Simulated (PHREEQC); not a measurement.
Part of a PHREEQC output (Pitzer model, pitzer.dat) (species under 1e-09 mol/kgw left out):

```
Initial solution 1.

-----------------------------Solution composition------------------------------

	Elements           Molality       Moles

	C(4)              9.700e-03   9.700e-03
	K                 7.740e-02   7.740e-02
	Si                5.200e-04   5.200e-04

----------------------------Description of solution----------------------------

                                       pH  =  12.658      Charge balance
                                       pe  =   4.000
    Specific Conductance (µS/cm,  25°C)  = 15316
                        Density (g/cm³)  =   1.00118
                               Volume (L)  =   1.00345
                        Activity of water  =   0.998
                 Ionic strength (mol/kgw)  =   8.730e-02
                       Mass of water (kg)  =   1.000e+00
                 Total alkalinity (eq/kg)  =   7.740e-02
                       Total CO2 (mol/kg)  =   9.700e-03
                       Temperature (°C)  =  25.00
                  Electrical balance (eq)  =   2.765e-10
 Percent error, 100*(Cat-|An|)/(Cat+|An|)  =   0.00
                               Iterations  =  14
                         Gamma iterations  =   3
                      Osmotic coefficient  =   0.92443
                         Density of water  =   0.99704
                                  Total H  = 1.110711e+02
                                  Total O  = 5.559468e+01

----------------------------Distribution of species----------------------------

                                                    MacInnes  MacInnes
                                MacInnes       Log       Log       Log    mole V
   Species          Molality    Activity  Molality  Activity     Gamma  cm³/mol

   OH-             5.728e-02   4.597e-02    -1.242    -1.338    -0.096     -3.76
   H2O             5.551e+01   9.976e-01     1.744    -0.001     0.000     18.07
C(4)          9.700e-03
   CO3-2           9.678e-03   3.664e-03    -2.014    -2.436    -0.422     -2.71
   HCO3-           2.247e-05   1.758e-05    -4.648    -4.755    -0.107     25.14
K             7.740e-02
   K+              7.740e-02   6.071e-02    -1.111    -1.217    -0.105      9.22
Si            5.200e-04
   H3SiO4-         2.975e-04   2.258e-04    -3.527    -3.646    -0.120     28.22
   H2SiO4-2        2.222e-04   6.992e-05    -3.653    -4.155    -0.502     (0)
   H4SiO4          3.348e-07   3.363e-07    -6.475    -6.473     0.002     52.08

------------------------------Saturation indices-------------------------------

  Phase               SI** log IAP   log K(298 K,   1 atm)

  Chalcedony       -2.92     -6.47   -3.55  SiO2
  CO2(g)           -9.60    -11.07   -1.47  CO2
  H2O(g)           -1.50     -0.00    1.50  H2O
  Kalicinite       -6.37    -16.31   -9.94  KHCO3
  Quartz           -2.49     -6.47   -3.98  SiO2
  SiO2(a)          -3.81     -6.47   -2.66  SiO2

**For a gas, SI = log10(fugacity). Fugacity = pressure * phi / 1 atm.
  For ideal gases, phi = 1.
```

Q: What share of the Si does its main species hold, and what mean charge does dissolved Si carry?

A: H3SiO4- holds 57 % of the Si; over all its species the charge per Si is -1.43.

This is a speciation only: nothing precipitates in the calculation. Rows of some solids may be left out of the saturation table. The pe isn't typed and stays at its default of 4, so the indices of metals, sulfur and redox gases mean little.
